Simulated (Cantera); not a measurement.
Input: 1 mol SiO₂, 53 mol HCl, 66 mol N₂.

Cantera equilibrium calculation (NASA polynomials, part measured and part estimated; ideal gas, pure solids and liquids). Candidate condensed phases: H₂O, NH₄Cl, Si, SiO₂, Si₂N₂O, Si₃N₄; 47 gas species. The tables' values for SiCl₃ are old estimates. The tables hold silica as quartz up to 1696 K and as liquid above; real silica turns to tridymite and cristobalite and melts near 1996 K. Equilibrium is a limit: real reactors are often held back by kinetics, nucleation or transport.

Stable condensed phases, one row left out:

```
T in K \ P in Pa
              1    5.2     27    140    720   3700  19000 100000
   1873       A      A      A      A      B      B      B      B
   1773       A      A      B      B      B      B      B      B
   1573       B      B      B      B      B      B      B      B
   1473       B      B      B      B      B      B      B      B
   1373       B      B      B      B      B      B      B      B
   1273       B      B      B      B      B      B      B      B
   1173       B      B      B      B      B      B      B      B
   1073       B      B      B      B      B      B      B      B
    973       B      B      B      B      B      B      B      B
    873       B      B      B      B      B      B      B      B
    773       B      B      B      B      B      B      B      B
    673       B      B      B      B      B      B      B      B
```

A: gas only; B: SiO₂.

Problem. Give the row for 1673 K.

Solution. 1: gas only; 5.2: SiO₂; 27: SiO₂; 140: SiO₂; 720: SiO₂; 3700: SiO₂; 19000: SiO₂; 100000: SiO₂.
